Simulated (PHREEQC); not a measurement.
PHREEQC input (ion-association model, phreeqc.dat):

```
SOLUTION 1
  temp 10
  units mmol/kgw
  pH 7 charge
  F 7
END
```

Output (species under 1e-08 mol/kgw left out):

```
Initial solution 1.

-----------------------------Solution composition------------------------------

	Elements           Molality       Moles

	F                 7.000e-03   7.000e-03

----------------------------Description of solution----------------------------

                                       pH  =   2.686      Charge balance
                                       pe  =   4.000
    Specific Conductance (µS/cm,  10°C)  = 573
                        Density (g/cm³)  =   0.99979
                               Volume (L)  =   1.00035
                        Activity of water  =   1.000
                 Ionic strength (mol/kgw)  =   2.159e-03
                       Mass of water (kg)  =   1.000e+00
                 Total alkalinity (eq/kg)  =  -7.000e-03
                       Temperature (°C)  =  10.00
                  Electrical balance (eq)  =  -6.881e-16
 Percent error, 100*(Cat-|An|)/(Cat+|An|)  =  -0.00
                               Iterations  =   7
                                  Total H  = 1.110194e+02
                                  Total O  = 5.550622e+01

----------------------------Distribution of species----------------------------

                                               Log       Log       Log    mole V
   Species          Molality    Activity  Molality  Activity     Gamma  cm³/mol

   H+              2.159e-03   2.061e-03    -2.666    -2.686    -0.020      0.00
   H2O             5.551e+01   9.998e-01     1.744    -0.000     0.000     18.02
F             7.000e-03
   HF              4.807e-03   4.809e-03    -2.318    -2.318     0.000     11.64
   F-              2.126e-03   2.021e-03    -2.673    -2.694    -0.022     -1.67
   HF2-            3.389e-05   3.223e-05    -4.470    -4.492    -0.022     21.10

------------------------------Saturation indices-------------------------------

  Phase               SI** log IAP   log K(283 K,   1 atm)

  H2(g)           -13.40    -16.45   -3.05  H2
  H2O(g)           -1.91     -0.00    1.91  H2O
  O2(g)           -61.80    -64.57   -2.77  O2

**For a gas, SI = log10(fugacity). Fugacity = pressure * phi / 1 atm.
  For ideal gases, phi = 1.
```

Precipitation was switched off in this run. Species that the database lacks are ignored. Away from 25 °C the constants follow the database's enthalpies or fits; those with neither stay at their 25 °C values. Rows of some solids may be left out of the saturation table. The pe isn't typed and stays at its default of 4, so the indices of metals, sulfur and redox gases mean little. Solids whose constants lack an enthalpy keep their 25 °C log K in the table.
